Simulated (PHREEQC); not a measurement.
0.14 g of hydrous ferric oxide (600 m²/g; 0.2 weak and 0.005 strong sites per Fe, Dzombak-Morel constants, diffuse double layer) in 1 kg of water with 0.3 mol/kgw of an inert sodium salt and 5.9e-07 mol/kgw NaF and 7.4e-06 mol/kgw CdCl2, at 25 °C; the pH is set by adding NaOH or the inert anion's acid. Oxygen alone is held at its pressure in air (log pO2 = -0.68). No CO2 enters from the air. Precipitation was switched off in this run.

The series has 17 steps of pH, from 4 to 12.

Equilibrium calculation in PHREEQC: ion-association model, wateq4f.dat.

Q: Near which pH is half of the Cd sorbed, and on which side is more sorbed?

A: Near pH 6.6, with more sorbed at higher pH.
